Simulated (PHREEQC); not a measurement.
Part of a PHREEQC output (ion-association model, phreeqc.dat) (species under 1e-09 mol/kgw left out):

```
Initial solution 1.

-----------------------------Solution composition------------------------------

	Elements           Molality       Moles

	Cl                2.500e-03   2.500e-03
	K                 1.310e-01   1.310e-01
	Na                2.500e-03   2.500e-03
	P                 9.600e-02   9.600e-02

----------------------------Description of solution----------------------------

                                       pH  =   6.433      Charge balance
                                       pe  =   4.000
    Specific Conductance (µS/cm,  70°C)  = 24999
                        Density (g/cm³)  =   0.98847
                               Volume (L)  =   1.02638
                        Activity of water  =   0.996
                 Ionic strength (mol/kgw)  =   1.639e-01
                       Mass of water (kg)  =   1.000e+00
                 Total alkalinity (eq/kg)  =   3.500e-02
                       Temperature (°C)  =  70.00
                  Electrical balance (eq)  =  -3.992e-16
 Percent error, 100*(Cat-|An|)/(Cat+|An|)  =  -0.00
                               Iterations  =  11
                                  Total H  = 1.111694e+02
                                  Total O  = 5.589022e+01

----------------------------Distribution of species----------------------------

                                               Log       Log       Log    mole V
   Species          Molality    Activity  Molality  Activity     Gamma  cm³/mol

   OH-             6.210e-07   4.366e-07    -6.207    -6.360    -0.153     -3.52
   H+              4.657e-07   3.686e-07    -6.332    -6.433    -0.102      0.00
   H2O             5.551e+01   9.961e-01     1.744    -0.002     0.000     18.43
Cl            2.500e-03
   Cl-             2.500e-03   1.776e-03    -2.602    -2.750    -0.148     18.28
K             1.310e-01
   K+              1.287e-01   9.102e-02    -0.890    -1.041    -0.151     10.23
   KHPO4-          2.270e-03   1.682e-03    -2.644    -2.774    -0.130     36.58
Na            2.500e-03
   Na+             2.455e-03   1.812e-03    -2.610    -2.742    -0.132      0.38
   NaHPO4-         4.520e-05   3.349e-05    -4.345    -4.475    -0.130     51.55
P             9.600e-02
   H2PO4-          6.099e-02   4.519e-02    -1.215    -1.345    -0.130     32.62
   HPO4-2          3.269e-02   9.477e-03    -1.486    -2.023    -0.538      5.94
   KHPO4-          2.270e-03   1.682e-03    -2.644    -2.774    -0.130     36.58
   NaHPO4-         4.520e-05   3.349e-05    -4.345    -4.475    -0.130     51.55
   H3PO4           3.764e-06   3.909e-06    -5.424    -5.408     0.016     48.89
   PO4-3           5.247e-07   2.532e-08    -6.280    -7.597    -1.316    -24.50

------------------------------Saturation indices-------------------------------

  Phase               SI** log IAP   log K(343 K,   1 atm)

  H2(g)           -21.05    -24.19   -3.14  H2
  H2O(g)           -0.52     -0.00    0.51  H2O
  Halite           -7.09     -5.49    1.60  NaCl
  O2(g)           -28.30    -31.39   -3.09  O2
  Sylvite          -4.89     -3.79    1.10  KCl

**For a gas, SI = log10(fugacity). Fugacity = pressure * phi / 1 atm.
  For ideal gases, phi = 1.
```

What share of the P does its main species hold, and what mean charge does dissolved P carry?

H2PO4- holds 64 % of the P; over all its species the charge per P is -1.34.

This is a speciation only: nothing precipitates in the calculation. Complexes and solids missing from the database can't appear. At this temperature some constants are extrapolated from 25 °C, and those without enthalpy data are left unchanged. Rows of some solids may be left out of the saturation table. The pe isn't typed and stays at its default of 4, so the indices of metals, sulfur and redox gases mean little. Solids whose constants lack an enthalpy keep their 25 °C log K in the table.
